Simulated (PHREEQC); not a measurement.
Part of a PHREEQC output (ion-association model, phreeqc.dat) (species under 1e-09 mol/kgw left out):

```
Initial solution 1.

-----------------------------Solution composition------------------------------

	Elements           Molality       Moles

	Cl                1.100e-03   1.100e-03
	F                 5.300e-03   5.300e-03
	Na                1.471e-01   1.471e-01
	S(6)              7.300e-02   7.300e-02

----------------------------Description of solution----------------------------

                                       pH  =   2.958      Charge balance
                                       pe  =   4.000
    Specific Conductance (µS/cm,   2°C)  = 6658
                        Density (g/cm³)  =   1.00990
                               Volume (L)  =   1.00063
                        Activity of water  =   0.996
                 Ionic strength (mol/kgw)  =   1.981e-01
                       Mass of water (kg)  =   1.000e+00
                 Total alkalinity (eq/kg)  =  -5.300e-03
                       Temperature (°C)  =   2.30
                  Electrical balance (eq)  =   4.163e-17
 Percent error, 100*(Cat-|An|)/(Cat+|An|)  =   0.00
                               Iterations  =   7
                                  Total H  = 1.110177e+02
                                  Total O  = 5.579822e+01

----------------------------Distribution of species----------------------------

                                               Log       Log       Log    mole V
   Species          Molality    Activity  Molality  Activity     Gamma  cm³/mol

   H+              1.372e-03   1.102e-03    -2.863    -2.958    -0.095      0.00
   H2O             5.551e+01   9.963e-01     1.744    -0.002     0.000     18.02
Cl            1.100e-03
   Cl-             1.100e-03   7.963e-04    -2.959    -3.099    -0.140     17.03
F             5.300e-03
   F-              2.912e-03   2.083e-03    -2.536    -2.681    -0.145     -1.79
   HF              2.231e-03   2.335e-03    -2.651    -2.632     0.020     10.98
   NaF             1.179e-04   1.234e-04    -3.929    -3.909     0.020      6.01
   HF2-            1.937e-05   1.461e-05    -4.713    -4.835    -0.122     20.56
Na            1.471e-01
   Na+             1.362e-01   1.029e-01    -0.866    -0.987    -0.122     -2.60
   NaSO4-          1.080e-02   8.133e-03    -1.967    -2.090    -0.123     17.28
   NaF             1.179e-04   1.234e-04    -3.929    -3.909     0.020      6.01
S(6)          7.300e-02
   SO4-2           6.053e-02   1.842e-02    -1.218    -1.735    -0.517     10.61
   NaSO4-          1.080e-02   8.133e-03    -1.967    -2.090    -0.123     17.28
   HSO4-           1.677e-03   1.266e-03    -2.775    -2.898    -0.122     38.07

------------------------------Saturation indices-------------------------------

  Phase               SI** log IAP   log K(275 K,   1 atm)

  H2(g)           -13.94    -16.96   -3.02  H2
  H2O(g)           -2.14     -0.00    2.14  H2O
  Halite           -5.64     -4.09    1.55  NaCl
  O2(g)           -63.71    -66.39   -2.69  O2

**For a gas, SI = log10(fugacity). Fugacity = pressure * phi / 1 atm.
  For ideal gases, phi = 1.
```

Task: What share of the Na does its main species hold, and what mean charge does dissolved Na carry?

Result: Na+ holds 93 % of the Na; over all its species the charge per Na is 0.85.

This is a speciation only: nothing precipitates in the calculation. Constants without temperature data keep their 25 °C values here. Rows of some solids may be left out of the saturation table. The pe isn't typed and stays at its default of 4, so the indices of metals, sulfur and redox gases mean little. Solids whose constants lack an enthalpy keep their 25 °C log K in the table.
